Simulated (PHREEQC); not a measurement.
Part of a PHREEQC output (Pitzer model, pitzer.dat) (species under 1e-09 mol/kgw left out):

```
Initial solution 1.

-----------------------------Solution composition------------------------------

	Elements           Molality       Moles

	C(4)              3.120e-01   3.120e-01
	Na                6.120e-01   6.120e-01

----------------------------Description of solution----------------------------

                                       pH  =  11.039      Charge balance
                                       pe  =   4.000
    Specific Conductance (µS/cm,  25°C)  = 38015
                        Density (g/cm³)  =   1.02956
                               Volume (L)  =   1.00319
                        Activity of water  =   0.988
                 Ionic strength (mol/kgw)  =   9.103e-01
                       Mass of water (kg)  =   1.000e+00
                 Total alkalinity (eq/kg)  =   6.120e-01
                       Total CO2 (mol/kg)  =   3.120e-01
                       Temperature (°C)  =  25.00
                  Electrical balance (eq)  =  -8.566e-12
 Percent error, 100*(Cat-|An|)/(Cat+|An|)  =  -0.00
                               Iterations  =  15
                         Gamma iterations  =   3
                      Osmotic coefficient  =   0.75422
                         Density of water  =   0.99704
                                  Total H  = 1.110278e+02
                                  Total O  = 5.644388e+01

----------------------------Distribution of species----------------------------

                                                    MacInnes  MacInnes
                                MacInnes       Log       Log       Log    mole V
   Species          Molality    Activity  Molality  Activity     Gamma  cm³/mol

   OH-             1.667e-03   1.092e-03    -2.778    -2.962    -0.184     -2.25
   H2O             5.551e+01   9.875e-01     1.744    -0.005     0.000     18.07
C(4)          3.120e-01
   CO3-2           2.983e-01   3.846e-02    -0.525    -1.415    -0.890      0.24
   HCO3-           1.367e-02   7.687e-03    -1.864    -2.114    -0.250     27.12
   CO2             1.409e-07   1.564e-07    -6.851    -6.806     0.045     34.43
Na            6.120e-01
   Na+             6.120e-01   3.509e-01    -0.213    -0.455    -0.242     -0.36

------------------------------Saturation indices-------------------------------

  Phase               SI** log IAP   log K(298 K,   1 atm)

  CO2(g)           -5.34     -6.81   -1.47  CO2
  H2O(g)           -1.51     -0.01    1.50  H2O
  Nahcolite        -2.17    -12.91  -10.74  NaHCO3
  Natron           -1.55     -2.38   -0.82  Na2CO3:10H2O
  Trona            -3.86    -15.24  -11.38  Na3H(CO3)2:2H2O

**For a gas, SI = log10(fugacity). Fugacity = pressure * phi / 1 atm.
  For ideal gases, phi = 1.
```

### Question
What share of the C does its main species hold, and what mean charge does dissolved C carry?

### Answer
CO3-2 holds 96 % of the C; over all its species the charge per C is -1.96.

This is a speciation only: nothing precipitates in the calculation. Rows of some solids may be left out of the saturation table. The pe isn't typed and stays at its default of 4, so the indices of metals, sulfur and redox gases mean little.
